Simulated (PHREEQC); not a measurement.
Predominance of Al at 25 °C: total Al 0.0001 mol/kgw, in an inert sodium salt; pH is set by adding NaOH or an inert acid, and the ionic strength runs from 0.10 to 0.54 mol/kgw over the map. No CO2 enters from the air. The second axis is log10 of total S(6) in mol/kgw; Al is present as Al, under 0.21 atm of O2. Only these solids could form: Gibbsite, Basaluminite.  Each point names the form that holds most of the Al.

Computed with PHREEQC (ion-association model, wateq4f.dat).

Problem. Which form predominates at each of these points? (1) pH 2.83, log total S(6) -1.73; (2) pH 8.67, log total S(6) -2.98; (3) pH 12, log total S(6) -3.4; (4) pH 8.67, log total S(6) -2.57; (5) pH 11.17, log total S(6) -3.82; (6) pH 2.83, log total S(6) -4.65; (7) pH 2.83, log total S(6) -3.4.

Solution. (1) AlSO4+; (2) Gibbsite (solid); (3) Al(OH)4-; (4) Gibbsite (solid); (5) Al(OH)4-; (6) Al+3; (7) Al+3.

Phases and species missing from the database can't appear, and slow reactions may keep a real system off this map.
